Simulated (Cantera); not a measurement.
Cantera run, input and output.

```python
import numpy as np
import cantera as ct

gas = ct.Solution("gri30.yaml")
gas.TPX = 1250, 101325, {'C2H4': 1, 'O2': 4.62, 'N2': 17.4}
reactor = ct.IdealGasReactor(gas, energy="on", clone=False)
net = ct.ReactorNet([reactor])
net.rtol, net.atol = 1e-08, 1e-16
show = ['C2H4', 'O2', 'HCO', 'CH2O', 'C2H', 'NO2']
times = np.geomspace(6e-06, 9, 11)

steps = ct.SolutionArray(gas, extra=["t"])
rows = []
print(f"{'t/s':>10s}{'T/K':>9s}{'P/Pa':>11s}" + "".join(f"{s:>11s}" for s in show))
for t in times:
    while net.time < t:
        t_next = net.step()
        steps.append(gas.state, t=t_next)
    rows.append([np.interp(t, steps.t, y) for y in (steps.T, steps.P, *steps(*show).X.T)])
    print(f"{t:10.3e}{rows[-1][0]:9.1f}{rows[-1][1]:11.4g}" + "".join(f"{x:11.3e}" for x in rows[-1][2:]))
rate = np.gradient(steps.T, steps.t)
print("integrator steps:", len(steps.t))
if steps.T.max() > steps.T[0] + 200:
    print(f"time of steepest temperature rise: {steps.t[rate.argmax()]:.4e} s")
gas.TPX = 1250, 101325, {'C2H4': 1, 'O2': 4.62, 'N2': 17.4}
gas.equilibrate("UV")
print(f"equilibrium (UV): T = {gas.T:.1f} K  " + "  ".join(f"{s} {gas[s].X[0]:.3e}" for s in show))
```

Result:

```
       t/s      T/K       P/Pa       C2H4         O2        HCO       CH2O        C2H        NO2
 6.000e-06   1250.0  1.013e+05  4.344e-02  2.007e-01  1.987e-13  5.106e-12  2.408e-21  1.165e-29
 2.487e-05   1250.0  1.013e+05  4.344e-02  2.007e-01  2.407e-12  1.555e-10  1.407e-19  2.025e-27
 1.031e-04   1250.0  1.013e+05  4.344e-02  2.007e-01  6.911e-09  5.564e-07  2.204e-15  1.533e-20
 4.275e-04   2737.1  2.266e+05  1.165e-25  7.175e-02  1.104e-08  5.464e-11  4.938e-21  1.669e-06
 1.773e-03   2723.9  2.252e+05  1.055e-25  6.703e-02  1.025e-08  5.225e-11  4.074e-21  7.723e-06
 7.348e-03   2716.9  2.246e+05  1.006e-25  6.478e-02  9.914e-09  5.119e-11  3.702e-21  1.050e-05
 3.047e-02   2716.9  2.246e+05  1.005e-25  6.476e-02  9.911e-09  5.118e-11  3.699e-21  1.052e-05
 1.263e-01   2716.9  2.246e+05  1.005e-25  6.476e-02  9.911e-09  5.118e-11  3.699e-21  1.052e-05
 5.236e-01   2716.9  2.246e+05  1.005e-25  6.476e-02  9.911e-09  5.118e-11  3.699e-21  1.052e-05
 2.171e+00   2716.9  2.246e+05  1.005e-25  6.476e-02  9.911e-09  5.118e-11  3.699e-21  1.052e-05
 9.000e+00   2716.9  2.246e+05  1.005e-25  6.476e-02  9.911e-09  5.118e-11  3.699e-21  1.052e-05
integrator steps: 1658
time of steepest temperature rise: 1.7610e-04 s
equilibrium (UV): T = 2716.9 K  C2H4 1.203e-25  O2 6.476e-02  HCO 9.911e-09  CH2O 5.118e-11  C2H 3.947e-21  NO2 1.052e-05
```

Model: GRI-Mech 3.0 (53 species, 325 reactions), integrated in Cantera. GRI-Mech 3.0 was tuned for natural gas; its chemistry of ethylene as a main component is partial and can be far from experiment.
